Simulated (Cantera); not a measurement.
Predominance diagram of Fe at 1775 K against the partial pressures of O2 and H2O (log10, bar). Standard-state values (1 bar) from the NASA 1993 polynomials, evaluated with Cantera. Candidates: Fe(δ), FeO(l), Fe2O3(s), Fe3O4(s). Only these pure phases compete in this equilibrium. FeO: taken at fixed stoichiometry.

**Question.** Which phase is stable at these pairs, and which metal-bearing vapour leads over it? (-5.9, -4); (-0.4, -2); (-7.6, -5); (-5.9, -10); (-5.9, -8); (-7.2, -6); (-5.1, -1)

**Answer.** 
| log p(O2) | log p(H2O) | phase | chief vapour | log p (bar) |
|---|---|---|---|---|
| -5.9 | -4 | FeO(l) | Fe | -6.5 |
| -0.4 | -2 | Fe3O4(s) | Fe(OH)2 | -6.6 |
| -7.6 | -5 | FeO(l) | Fe | -5.6 |
| -5.9 | -10 | FeO(l) | Fe | -6.5 |
| -5.9 | -8 | FeO(l) | Fe | -6.5 |
| -7.2 | -6 | FeO(l) | Fe | -5.8 |
| -5.1 | -1 | FeO(l) | Fe(OH)2 | -4.9 |
